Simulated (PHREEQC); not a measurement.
PHREEQC input (ion-association model, phreeqc.dat):

```
SOLUTION 1
  temp 30
  units mol/kgw
  pH 7 charge
  F 0.0862
  Si 0.0012
END
```

Output (species under 1e-10 mol/kgw left out):

```
Initial solution 1.

-----------------------------Solution composition------------------------------

	Elements           Molality       Moles

	F                 8.620e-02   8.620e-02
	Si                1.200e-03   1.200e-03

----------------------------Description of solution----------------------------

                                       pH  =   2.063      Charge balance
                                       pe  =   4.000
    Specific Conductance (µS/cm,  30°C)  = 3758
                        Density (g/cm³)  =   0.99642
                               Volume (L)  =   1.00535
                        Activity of water  =   0.999
                 Ionic strength (mol/kgw)  =   1.069e-02
                       Mass of water (kg)  =   1.000e+00
                 Total alkalinity (eq/kg)  =  -8.620e-02
                       Temperature (°C)  =  30.00
                  Electrical balance (eq)  =  -1.097e-15
 Percent error, 100*(Cat-|An|)/(Cat+|An|)  =  -0.00
                               Iterations  =  15
                                  Total H  = 1.110938e+02
                                  Total O  = 5.550622e+01

----------------------------Distribution of species----------------------------

                                               Log       Log       Log    mole V
   Species          Molality    Activity  Molality  Activity     Gamma  cm³/mol

   H+              9.493e-03   8.644e-03    -2.023    -2.063    -0.041      0.00
   H2O             5.551e+01   9.985e-01     1.744    -0.001     0.000     18.09
F             8.620e-02
   HF              7.036e-02   7.053e-02    -1.153    -1.152     0.001     12.71
   F-              5.542e-03   4.968e-03    -2.256    -2.304    -0.048     -1.22
   HF2-            1.551e-03   1.393e-03    -2.809    -2.856    -0.047     22.33
   SiF6-2          1.200e-03   7.895e-04    -2.921    -3.103    -0.182     43.11
Si            1.200e-03
   SiF6-2          1.200e-03   7.895e-04    -2.921    -3.103    -0.182     43.11

------------------------------Saturation indices-------------------------------

  Phase               SI** log IAP   log K(303 K,   1 atm)

  Chalcedony       -7.52    -11.01   -3.49  SiO2
  H2(g)           -12.19    -15.30   -3.11  H2
  H2O(g)           -1.38     -0.00    1.38  H2O
  O2(g)           -57.27    -60.20   -2.93  O2
  Quartz           -7.10    -11.01   -3.91  SiO2
  SiO2(a)          -8.34    -11.01   -2.67  SiO2

**For a gas, SI = log10(fugacity). Fugacity = pressure * phi / 1 atm.
  For ideal gases, phi = 1.
```

This is a speciation only: nothing precipitates in the calculation. SiF6-2 is the database's only silicon fluoride. Rows of some solids may be left out of the saturation table. The pe isn't typed and stays at its default of 4, so the indices of metals, sulfur and redox gases mean little. The printed conductance leaves out ions that have no diffusion coefficient in the database.
